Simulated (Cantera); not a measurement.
Mixture: C₂H₄ : O₂ : N₂ = 1 : 5.77 : 21.7 (molar parts), equivalence ratio 0.52, at 1.00 bar, adiabatic and at constant pressure. Ignition delay is the time to a rise of 400 K.

Detailed kinetics in Cantera: GRI-Mech 3.0 (53 species, 325 reactions). GRI-Mech 3.0 was tuned for natural gas; its chemistry of ethylene as a main component is partial and can be far from experiment.

**Question.** What does this change do: constant volume in place of constant pressure?

**Answer.** 
```tsv
quantity	before	after
delay at 1073 K	10.7 ms	10.6 ms
delay at 1273 K	0.152 ms	0.143 ms
delay at 1473 K	46.7 µs	43.5 µs
delay at 1673 K	22.8 µs	21.0 µs
delay at 1873 K	13.3 µs	12.0 µs
apparent activation energy between 1673 and 1873 K	71 kJ/mol	73 kJ/mol
```

**Question.** What does this change do: pressure from 1.00 bar to 4.20 bar?

**Answer.** 
| quantity | before | after |
|---|---|---|
| delay at 1073 K | 10.7 ms | 21.2 ms |
| delay at 1273 K | 0.152 ms | 0.114 ms |
| delay at 1473 K | 46.7 µs | 14.3 µs |
| delay at 1673 K | 22.8 µs | 6.03 µs |
| delay at 1873 K | 13.3 µs | 3.35 µs |
| apparent activation energy between 1673 and 1873 K | 71 kJ/mol | 76 kJ/mol |
